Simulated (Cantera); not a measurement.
Predominance diagram of Cr at 825 K against the partial pressures of O2 and N2 (log10, bar). Cantera with NASA thermochemical tables; ideal gases at 1 bar, condensed phases pure. Candidates: Cr(s), CrN(s), Cr2N(s), Cr2O3(s). Only these pure phases compete in this equilibrium. 

```
log p(N2) \ log p(O2)
        columns: -54, -51.5, -49.1, -46.6, -44.2, -41.7, -39.3, -36.8, -34.4, -31.9, -29.5, -27, -24.5, -22.1, -19.6, -17.2, -14.7, -12.3, -9.8, -7.4, -4.9, -2.5, 0
      1  A A A A A A A A A B B B B B B B B B B B B B B
     -2  A A A A A A A A B B B B B B B B B B B B B B B
     -5  A A A A A A A B B B B B B B B B B B B B B B B
     -8  C C C C C C C B B B B B B B B B B B B B B B B
    -11  D D D D D D D B B B B B B B B B B B B B B B B
    -14  D D D D D D D B B B B B B B B B B B B B B B B
    -17  D D D D D D D B B B B B B B B B B B B B B B B
    -20  D D D D D D D B B B B B B B B B B B B B B B B
    -23  D D D D D D D B B B B B B B B B B B B B B B B
    -26  D D D D D D D B B B B B B B B B B B B B B B B
```

A: CrN(s); B: Cr2O3(s); C: Cr2N(s); D: Cr(s).
